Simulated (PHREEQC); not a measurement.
KOH is added in steps, without added water, to 1 kg of water holding 0.036 mol NH3, 3.4e-07 mol H4SiO4 and 0.024 mol CO2, at 25 °C. O2 is buffered at 0.21 atm. No CO2 enters from the air. No solid was allowed to form.

Base run: PHREEQC, ion-association model, wateq4f.dat. Each further column changes one thing. The table gives HCO3- (mol/kgw).

```json
[
 {"KOH added (mol)": "0", "base": "0.0225", "H4SiO4 left out": "0.0225", "0.0034 mol/kgw HCl added": "0.0230", "H4SiO4 replaced by H2SiF6 at the same molality": "0.0225", "solids may form": "0.0225"},
 {"KOH added (mol)": "0.0036", "base": "0.0219", "H4SiO4 left out": "0.0219", "0.0034 mol/kgw HCl added": "0.0225", "H4SiO4 replaced by H2SiF6 at the same molality": "0.0219", "solids may form": "0.0219"},
 {"KOH added (mol)": "0.0084", "base": "0.0210", "H4SiO4 left out": "0.0210", "0.0034 mol/kgw HCl added": "0.0216", "H4SiO4 replaced by H2SiF6 at the same molality": "0.0210", "solids may form": "0.0210"},
 {"KOH added (mol)": "0.012", "base": "0.0200", "H4SiO4 left out": "0.0200", "0.0034 mol/kgw HCl added": "0.0209", "H4SiO4 replaced by H2SiF6 at the same molality": "0.0200", "solids may form": "0.0200"},
 {"KOH added (mol)": "0.0156", "base": "0.0189", "H4SiO4 left out": "0.0189", "0.0034 mol/kgw HCl added": "0.0199", "H4SiO4 replaced by H2SiF6 at the same molality": "0.0189", "solids may form": "0.0189"},
 {"KOH added (mol)": "0.0204", "base": "0.0172", "H4SiO4 left out": "0.0172", "0.0034 mol/kgw HCl added": "0.0184", "H4SiO4 replaced by H2SiF6 at the same molality": "0.0172", "solids may form": "0.0172"},
 {"KOH added (mol)": "0.024", "base": "0.0156", "H4SiO4 left out": "0.0156", "0.0034 mol/kgw HCl added": "0.0170", "H4SiO4 replaced by H2SiF6 at the same molality": "0.0156", "solids may form": "0.0156"},
 {"KOH added (mol)": "0.0276", "base": "0.0138", "H4SiO4 left out": "0.0138", "0.0034 mol/kgw HCl added": "0.0154", "H4SiO4 replaced by H2SiF6 at the same molality": "0.0138", "solids may form": "0.0138"},
 {"KOH added (mol)": "0.0324", "base": "0.0111", "H4SiO4 left out": "0.0111", "0.0034 mol/kgw HCl added": "0.0130", "H4SiO4 replaced by H2SiF6 at the same molality": "0.0111", "solids may form": "0.0111"},
 {"KOH added (mol)": "0.036", "base": "0.00883", "H4SiO4 left out": "0.00883", "0.0034 mol/kgw HCl added": "0.0109", "H4SiO4 replaced by H2SiF6 at the same molality": "0.00883", "solids may form": "0.00883"},
 {"KOH added (mol)": "0.0396", "base": "0.00648", "H4SiO4 left out": "0.00648", "0.0034 mol/kgw HCl added": "0.00866", "H4SiO4 replaced by H2SiF6 at the same molality": "0.00649", "solids may form": "0.00648"},
 {"KOH added (mol)": "0.0444", "base": "0.00338", "H4SiO4 left out": "0.00338", "0.0034 mol/kgw HCl added": "0.00554", "H4SiO4 replaced by H2SiF6 at the same molality": "0.00339", "solids may form": "0.00338"},
 {"KOH added (mol)": "0.048", "base": "0.00157", "H4SiO4 left out": "0.00157", "0.0034 mol/kgw HCl added": "0.00325", "H4SiO4 replaced by H2SiF6 at the same molality": "0.00157", "solids may form": "0.00157"}
]
```

Carbamate, which ammonia and carbonate form, is missing from the database. SiF6-2 is the database's only silicon fluoride. Solids allowed in the column 'solids may form': SiO2(a).
